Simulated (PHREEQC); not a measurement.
PHREEQC input (ion-association model, wateq4f.dat):

```
SOLUTION_SPECIES
  PO4-3 + 3H+ = H3PO4  # constants of phreeqc.dat
    -log_k 21.721
    -delta_h -10.1 kJ
SOLUTION 1
  temp 25
  units mol/kgw
  pH 7 charge
  P 0.086
  K 0.086
  C(4) 0.028
  Na 0.056
END
```

Output (species under 1e-12 mol/kgw left out):

```
Initial solution 1.

-----------------------------Solution composition------------------------------

	Elements           Molality       Moles

	C(4)              2.800e-02   2.800e-02
	K                 8.600e-02   8.600e-02
	Na                5.600e-02   5.600e-02
	P                 8.600e-02   8.600e-02

----------------------------Description of solution----------------------------

                                       pH  =   6.639      Charge balance
                                       pe  =   4.000
                        Activity of water  =   0.996
                 Ionic strength (mol/kgw)  =   1.718e-01
                       Mass of water (kg)  =   1.000e+00
                 Total alkalinity (eq/kg)  =   5.600e-02
                       Total CO2 (mol/kg)  =   2.800e-02
                       Temperature (°C)  =  25.00
                  Electrical balance (eq)  =   3.770e-12
 Percent error, 100*(Cat-|An|)/(Cat+|An|)  =   0.00
                               Iterations  =   9
                                  Total H  = 1.111693e+02
                                  Total O  = 5.592666e+01

----------------------------Distribution of species----------------------------

                                               Log       Log       Log    mole V
   Species          Molality    Activity  Molality  Activity     Gamma  cm³/mol

   H+              2.856e-07   2.295e-07    -6.544    -6.639    -0.095      0.00
   OH-             6.039e-08   4.343e-08    -7.219    -7.362    -0.143     (0)
   H2O             5.551e+01   9.957e-01     1.744    -0.002     0.000     18.07
C(4)          2.800e-02
   HCO3-           2.009e-02   1.518e-02    -1.697    -1.819    -0.122     (0)
   CO2             7.560e-03   7.865e-03    -2.121    -2.104     0.017     (0)
   NaHCO3          3.365e-04   3.501e-04    -3.473    -3.456     0.017     (0)
   CO3-2           9.523e-06   3.101e-06    -5.021    -5.509    -0.487     (0)
   NaCO3-          3.135e-06   2.368e-06    -5.504    -5.626    -0.122     (0)
K             8.600e-02
   K+              8.438e-02   6.104e-02    -1.074    -1.214    -0.141     (0)
   KHPO4-          1.624e-03   1.227e-03    -2.789    -2.911    -0.122     (0)
Na            5.600e-02
   Na+             5.457e-02   4.102e-02    -1.263    -1.387    -0.124     (0)
   NaHPO4-         1.091e-03   8.245e-04    -2.962    -3.084    -0.122     (0)
   NaHCO3          3.365e-04   3.501e-04    -3.473    -3.456     0.017     (0)
   NaCO3-          3.135e-06   2.368e-06    -5.504    -5.626    -0.122     (0)
P             8.600e-02
   H2PO4-          5.045e-02   3.811e-02    -1.297    -1.419    -0.122     (0)
   HPO4-2          3.283e-02   1.031e-02    -1.484    -1.987    -0.503     (0)
   KHPO4-          1.624e-03   1.227e-03    -2.789    -2.911    -0.122     (0)
   NaHPO4-         1.091e-03   8.245e-04    -2.962    -3.084    -0.122     (0)
   H3PO4           1.238e-06   1.288e-06    -5.907    -5.890     0.017     (0)
   PO4-3           2.744e-07   2.025e-08    -6.562    -7.694    -1.132     (0)

------------------------------Saturation indices-------------------------------

  Phase               SI** log IAP   log K(298 K,   1 atm)

  CO2(g)           -0.64     -2.10   -1.47  CO2
  H2(g)           -21.28    -24.43   -3.15  H2
  H2O(g)           -1.51     -0.00    1.51  H2O
  Nahcolite        -2.66     -3.21   -0.55  NaHCO3
  Natron           -6.99     -8.30   -1.31  Na2CO3:10H2O
  O2(g)           -40.63    -43.53   -2.89  O2
  Thermonatrite    -8.41     -8.28    0.12  Na2CO3:H2O
  Trona           -10.70    -11.49   -0.80  NaHCO3:Na2CO3:2H2O

**For a gas, SI = log10(fugacity). Fugacity = pressure * phi / 1 atm.
  For ideal gases, phi = 1.
```

No solid was allowed to form. H3PO4, which wateq4f.dat lacks, is added to it with the constant of phreeqc.dat. Rows of some solids may be left out of the saturation table. The pe isn't typed and stays at its default of 4, so the indices of metals, sulfur and redox gases mean little.
